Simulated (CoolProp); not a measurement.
The fluid at 138.5 K and 0.71 MPa (liquid) is heated at constant pressure to 273.6 K. The same conditions are run with several fluids, on thermodynamics alone (safety and materials aside).

Values from CoolProp's reference Helmholtz-energy equation of state of each fluid (CF4 (R14): Platzer 1990; isopentane: Lemmon 2006; 1-butene: Lemmon 2005; n-butane: Bücker 2006; isobutene: Lemmon 2005). The equations of Platzer and Polt are older, rougher fits.

| fluid | heat (kJ/kg) | final phase | final density (kg/m³) |
|---|---|---|---|
| CF4 (R14) | 209 | gas | 28.5 |
| isopentane | 256 | liquid | [?] |
| 1-butene | 270 | liquid | 619 |
| n-butane | [?] | liquid | [?] |
| isobutene | 276 | liquid | 619 |

Question: Some entries are withheld; supply them.

Answer: 
- isopentane, final density (kg/m³): 640
- n-butane, heat (kJ/kg): 283
- n-butane, final density (kg/m³): 601
